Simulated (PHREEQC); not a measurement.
# Brackish or sea water (model solution)

A made-up water analysis in mg/kgw, 20 °C, pH 6.94: Na 1140; K 425; Ca 56.4; Mg 433; Cl 5360; S(6) as SO4 159; Alkalinity as HCO3 0.000884; Sr 1.96.

Valence states are taken as typed.

The numbers come from PHREEQC with the Pitzer model, pitzer.dat.

Task: Give the saturation index SI = log(IAP/K) of Mirabilite (Na2SO4:10H2O), Halite (NaCl), Celestite (SrSO4), before anything precipitates. Which could form?

Result: Mirabilite -4.82; Halite -3.94; Celestite -1.89. All of them are undersaturated.
